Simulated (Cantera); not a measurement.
Cantera run:

```python
import numpy as np
import cantera as ct

gas_names = """
    H2 Na HCL H N2
""".split()
cond_names = """
    NaCL(s) NaCL(L) Na(cr) Na(L) NH4CL(a) NH4CL(b)
""".split()


# ... load() reads the species with a 1 bar reference pressure and builds the phases ...
species = {s.name: s for s in load("nasa_gas.yaml", gas_names) + load("nasa_condensed.yaml", cond_names)}
# Each term lists the table entries of one substance; the one whose range holds T is used.
reactions = {
    '2 NaCl + H2(g) = 2 Na(g) + 2 HCl(g)':
        [(-2, ['NaCL(s)', 'NaCL(L)']), (-1, ['H2']), (2, ['Na']), (2, ['HCL'])],
    '8 H(g) + N2(g) + 2 NaCl = 2 Na + 2 NH4Cl':
        [(-8, ['H']), (-1, ['N2']), (-2, ['NaCL(s)', 'NaCL(L)']), (2, ['Na(cr)', 'Na(L)']), (2, ['NH4CL(a)', 'NH4CL(b)'])],
}


def pick(names, T):
    return next(species[n] for n in names if species[n].thermo.min_temp <= T <= species[n].thermo.max_temp)


results = []
for label, terms in reactions.items():
    print(label)
    print("     T/K   dH/kJ  dS/(J/K)   dG/kJ   log10 K")
    for T in [300, 450, 475, 500, 525, 550, 575, 600, 625, 650, 675]:
        used = [(nu, pick(names, T)) for nu, names in terms]
        dH = sum(nu * s.thermo.h(T) for nu, s in used) / 1e6
        dS = sum(nu * s.thermo.s(T) for nu, s in used) / 1e3
        dG = dH - T * dS / 1e3
        logK = -dG * 1e6 / (ct.gas_constant * T * np.log(10))
        results.append((label, T, dH, dS, dG, logK, [s.name for _, s in used]))
        print(f"{T:8g} {dH:8.1f} {dS:8.1f} {dG:8.1f} {logK:8.2f}")
```

It prints:

```
2 NaCl + H2(g) = 2 Na(g) + 2 HCl(g)
     T/K   dH/kJ  dS/(J/K)   dG/kJ   log10 K
     300    852.2    406.1    730.3  -127.16
     450    847.2    392.8    670.5   -77.82
     475    846.3    390.9    660.7   -72.65
     500    845.4    389.0    650.9   -68.00
     525    844.5    387.2    641.2   -63.80
     550    843.5    385.4    631.6   -59.98
     575    842.6    383.7    622.0   -56.50
     600    841.6    382.0    612.4   -53.31
     625    840.6    380.4    602.9   -50.38
     650    839.6    378.8    593.4   -47.68
     675    838.5    377.2    583.9   -45.18
8 H(g) + N2(g) + 2 NaCl = 2 Na + 2 NH4Cl
     T/K   dH/kJ  dS/(J/K)   dG/kJ   log10 K
     300  -1551.0   -961.4  -1262.5   219.82
     450  -1551.8   -964.4  -1117.8   129.75
     475  -1545.2   -949.9  -1094.0   120.30
     500  -1546.8   -953.2  -1070.2   111.80
     525  -1548.2   -956.1  -1046.3   104.10
     550  -1549.6   -958.6  -1022.4    97.09
     575  -1550.9   -960.9   -998.4    90.69
     600  -1552.0   -962.8   -974.3    84.82
     625  -1553.1   -964.6   -950.2    79.41
     650  -1554.0   -966.0   -926.1    74.42
     675  -1554.9   -967.3   -901.9    69.79
```

Cantera with NASA thermochemical tables; ideal gases at 1 bar, condensed phases pure. Condensed species are held in their standard states even where they would react or evaporate.
